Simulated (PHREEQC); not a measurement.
0.21 mol of Quartz (SiO2) reacts with 1 kg of water at 40 °C by the database's rate law, with 1.6 m² per mol, salt factor 1. Oxygen alone is held at its pressure in air (log pO2 = -0.68). The system is closed to CO2. No other solid was allowed to form.

Equilibrium calculation in PHREEQC: ion-association model, phreeqc.dat.

| time (s) | pH | dissolved Si (mol/kgw) | SI of Quartz |
|---|---|---|---|
| 3.75e7 | 6.76 | 1.45e-6 | -2.07 |
| 7.50e7 | 6.76 | 2.89e-6 | -1.77 |
| 1.12e8 | 6.76 | 4.31e-6 | -1.60 |
| 1.50e8 | 6.76 | 5.73e-6 | -1.47 |
| 1.88e8 | 6.75 | 7.13e-6 | -1.38 |
| 2.25e8 | 6.75 | 8.52e-6 | -1.30 |
| 2.62e8 | 6.75 | 9.89e-6 | -1.24 |
| 3.00e8 | 6.75 | 1.13e-5 | -1.18 |
| 3.38e8 | 6.75 | 1.26e-5 | -1.13 |
| 3.75e8 | 6.74 | 1.40e-5 | -1.09 |
| 4.12e8 | 6.74 | 1.53e-5 | -1.05 |
| 4.50e8 | 6.74 | 1.66e-5 | -1.01 |
| 4.88e8 | 6.74 | 1.79e-5 | -0.98 |
| 5.25e8 | 6.74 | 1.92e-5 | -0.95 |
| 5.62e8 | 6.73 | 2.05e-5 | -0.92 |
| 6.00e8 | 6.73 | 2.18e-5 | -0.89 |

Constants without temperature data keep their 25 °C values here.
